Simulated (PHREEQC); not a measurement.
Part of a PHREEQC output (ion-association model, phreeqc.dat) (species under 1e-09 mol/kgw left out):

```
Initial solution 1.

-----------------------------Solution composition------------------------------

	Elements           Molality       Moles

	Br                1.300e-04   1.300e-04
	K                 1.300e-04   1.300e-04
	Mg                1.900e-01   1.900e-01
	S(6)              1.900e-01   1.900e-01

----------------------------Description of solution----------------------------

                                       pH  =   6.725      Charge balance
                                       pe  =   4.000
    Specific Conductance (µS/cm,  25°C)  = 12219
                        Density (g/cm³)  =   1.01956
                               Volume (L)  =   1.00326
                        Activity of water  =   0.995
                 Ionic strength (mol/kgw)  =   3.255e-01
                       Mass of water (kg)  =   1.000e+00
                 Total alkalinity (eq/kg)  =  -2.380e-17
                       Temperature (°C)  =  25.00
                  Electrical balance (eq)  =  -2.498e-16
 Percent error, 100*(Cat-|An|)/(Cat+|An|)  =  -0.00
                               Iterations  =   9
                                  Total H  = 1.110124e+02
                                  Total O  = 5.626622e+01

----------------------------Distribution of species----------------------------

                                               Log       Log       Log    mole V
   Species          Molality    Activity  Molality  Activity     Gamma  cm³/mol

   H+              2.415e-07   1.882e-07    -6.617    -6.725    -0.108      0.00
   OH-             8.023e-08   5.353e-08    -7.096    -7.271    -0.176     -3.25
   H2O             5.551e+01   9.954e-01     1.744    -0.002     0.000     18.07
Br            1.300e-04
   Br-             1.300e-04   8.466e-05    -3.886    -4.072    -0.186     25.03
K             1.300e-04
   K+              1.150e-04   7.757e-05    -3.939    -4.110    -0.171      9.44
   KSO4-           1.505e-05   1.078e-05    -4.823    -4.967    -0.145     34.61
Mg            1.900e-01
   MgSO4           1.087e-01   1.171e-01    -0.964    -0.931     0.033      5.84
   Mg+2            8.134e-02   2.525e-02    -1.090    -1.598    -0.508    -20.74
   MgOH+           6.558e-07   4.849e-07    -6.183    -6.314    -0.131     (0)
S(6)          1.900e-01
   MgSO4           1.087e-01   1.171e-01    -0.964    -0.931     0.033      5.84
   SO4-2           8.132e-02   1.979e-02    -1.090    -1.704    -0.614     16.55
   KSO4-           1.505e-05   1.078e-05    -4.823    -4.967    -0.145     34.61
   HSO4-           4.946e-07   3.620e-07    -6.306    -6.441    -0.135     40.76

------------------------------Saturation indices-------------------------------

  Phase               SI** log IAP   log K(298 K,   1 atm)

  H2(g)           -21.50    -24.60   -3.10  H2
  H2O(g)           -1.50     -0.00    1.50  H2O
  O2(g)           -40.29    -43.18   -2.89  O2

**For a gas, SI = log10(fugacity). Fugacity = pressure * phi / 1 atm.
  For ideal gases, phi = 1.
```

**Question.** What share of the Mg does its main species hold, and what mean charge does dissolved Mg carry?

**Answer.** MgSO4 holds 57 % of the Mg; over all its species the charge per Mg is 0.86.

No solid was allowed to form. Species that the database lacks are ignored. Rows of some solids may be left out of the saturation table. The pe isn't typed and stays at its default of 4, so the indices of metals, sulfur and redox gases mean little.
